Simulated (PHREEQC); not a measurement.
**Metal-bearing waste water**

Consider water at 20 °C with 0.048 mol MnSO4, 0.034 mol ZnCl2 and 0.00025 mol Na2SO4 per kg of water. Closed to the air; pH follows from the charge balance.

Computed with PHREEQC (ion-association model, wateq4f.dat).

Give the saturation index SI = log(IAP/K) of Goslarite (ZnSO4:7H2O), Zn(OH)2-a (Zn(OH)2), Zn4(OH)6SO4 (Zn4(OH)6SO4), Zincite(c) (ZnO), Zn(OH)2-e (Zn(OH)2), before anything precipitates. Which could form?

Goslarite -2.33; Zn(OH)2-a -3.54; Zn4(OH)6SO4 -5.98; Zincite(c) -2.50; Zn(OH)2-e -2.59. All of them are undersaturated. (pH 5.54.)
